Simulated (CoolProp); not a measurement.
A single-stage vapour-compression cycle with the fluid: evaporating at 286.15 K (dew point), condensing at 343.15 K (bubble point), superheat 0 K, subcooling 5 K, compressor efficiency 0.85, no pressure losses. The same conditions are run with several fluids, on thermodynamics alone (safety and materials aside).

Computed with CoolProp (reference Helmholtz-energy equation of state of each fluid (R236FA: Pan 2012; trans-2-butene: Lemmon 2005; isobutene: Lemmon 2005; isobutane: Bücker 2006; CF3OCH3 (HFE-143m): Akasaka 2012; n-hexane: Thol 2019)).

```tsv
fluid	cooling COP	pressure ratio	discharge temperature (K)	refrigerating effect (kJ/kg)	volumetric capacity (kJ/m³)
R236FA	3.00	5.50	343.2	85.5	1050
trans-2-butene	3.40	5.03	346.7	268	1060
isobutene	3.30	4.72	344.7	243	1280
isobutane	3.15	4.47	343.1	210	1350
CF3OCH3 (HFE-143m)	2.97	4.50	348.0	108	2050
n-hexane	3.44	9.04	343.1	253	108
```

The compression ends wet for: R236FA; isobutane; n-hexane.
